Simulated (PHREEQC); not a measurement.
Model water analysis in mmol/kgw, 20 °C, pH 2.37, pe 10.8: Na 31.8; K 3.72; Ca 4.7; Mg 10.2; Cl 4.58; S(6) 35.2; Br 0.297; Li 0.14; Sr 0.458; Zn 0.0707.

Valence states are taken as typed.

The numbers come from PHREEQC with the ion-association model, phreeqc.dat.

**Question.** Give the saturation index SI = log(IAP/K) of Halite (NaCl), Sylvite (KCl), Gypsum (CaSO4:2H2O), Celestite (SrSO4), before anything precipitates. Which could form?

**Answer.** Halite -5.63; Sylvite -5.89; Gypsum -0.40; Celestite +0.64. Supersaturated: Celestite. (pH 2.37.)
